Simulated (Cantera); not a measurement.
Feed: 1 mol acetone, 0.4 mol NH3, 16 mol H2, held at 998.15 K and 7.50 Torr.

These are equilibrium values from Cantera (NASA tables, ideal gas, pure condensed phases), not measurements of a reactor. Candidate condensed phases: C, C6H6, C7H8, C8H18, H2O; 136 gas species. The feed counts by its element totals alone. Equilibrium is a limit: real reactors are often held back by kinetics, nucleation or transport.

Base state: H2 0.941, CO 0.0479, N2 0.00963, CH4 0.000863, H2O 0.000184, CO2 1.35e-5 (mole fractions); condensed: C(graphite).

What changes in the equilibrium state with this change: acetone replaced by CO?


| species | before | after |
|---|---|---|
| H2 | 0.941 | 0.932 |
| CO | 0.0479 | 0.0558 |
| N2 | 0.00963 | 0.0112 |
| CO2 | 1.35e-5 | 3.51e-5 |
| H2O | 0.000184 | 0.000406 |
| CH4 | 0.000863 | 0.000441 |
| C(graphite), mol | 1.99 | 0 |
